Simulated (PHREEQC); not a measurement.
Model water analysis in mg/L, 5 °C, pH 8.78, pe 8:

```csv
constituent,mg/L
Na,65.6
K,6.45
Ca,20.1
Mg,7
Cl,41.4
S(6) as SO4,126
Alkalinity as HCO3,47.9
Sr,2.19
Ba,0.897
```

Valence states are taken as typed.

The numbers come from PHREEQC with the ion-association model, phreeqc.dat.

This is a speciation only: nothing precipitates in the calculation.

### Question
Order these S species by the share of S that they hold, largest first: NaSO4-, SO4-2, MgSO4, SrSO4, CaSO4.

### Answer
SO4-2 (94 %), CaSO4 (3.4 %), MgSO4 (1.7 %), NaSO4- (0.84 %), SrSO4 (0.17 %)

The pH is 8.78 and the ionic strength 0.00643 mol/kgw. Saturation is exceeded, for instance for Barite; the values hold only as long as no solid forms. Species that the database lacks are ignored. Constants without temperature data keep their 25 °C values here.
